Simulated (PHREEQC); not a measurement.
Predominance of Ag at 10 °C: total Ag 0.004 mol/kgw, S(6) 0.0019, in an inert sodium salt; pH is set by adding NaOH or an inert acid, and the ionic strength runs from 0.12 to 0.25 mol/kgw over the map. No CO2 enters from the air. The second axis is pe, inside the stability field of water, with full redox equilibrium. Only these solids could form: Ag2O, Ag2SO4, Acanthite, AgMetal.  Each point names the form that holds most of the Ag.

Computed with PHREEQC (ion-association model, wateq4f.dat).

### Question
Which form predominates at each of these points? (1) pH 1, pe 14 (Eh 0.79 V); (2) pH 13, pe 1 (Eh 0.06 V); (3) pH 1, pe 3 (Eh 0.17 V); (4) pH 7, pe -5 (Eh -0.28 V); (5) pH 5, pe 6 (Eh 0.34 V); (6) pH 4, pe 15 (Eh 0.84 V).

### Answer
(1) Ag+; (2) AgMetal (solid); (3) Acanthite (solid); (4) Acanthite (solid); (5) AgMetal (solid); (6) Ag+.

Phases and species missing from the database can't appear, and slow reactions may keep a real system off this map. Away from 25 °C the constants follow the database's enthalpies or fits; those with neither stay at their 25 °C values.
